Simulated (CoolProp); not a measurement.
The fluid at 373.43 K and 0.778 MPa is throttled through a valve to 0.132 MPa with no heat exchange. The same conditions are run with several fluids, on thermodynamics alone (safety and materials aside).

Values from CoolProp's reference Helmholtz-energy equation of state of each fluid (R1233zd(E): Akasaka 2022; cyclopropane: Polt 1992; R410A: Lemmon 2003; R1123: Akasaka 2020; propylene: Lemmon 2013). The equations of Platzer and Polt are older, rougher fits. Blends and air are pseudo-pure fits.

```tsv
fluid	temperature change (K)	final density (kg/m³)
R1233zd(E)	-11.7	5.88
cyclopropane	-7.2	1.84
R410A	-6.4	3.16
R1123	-4.8	3.56
propylene	-6.1	1.84
```
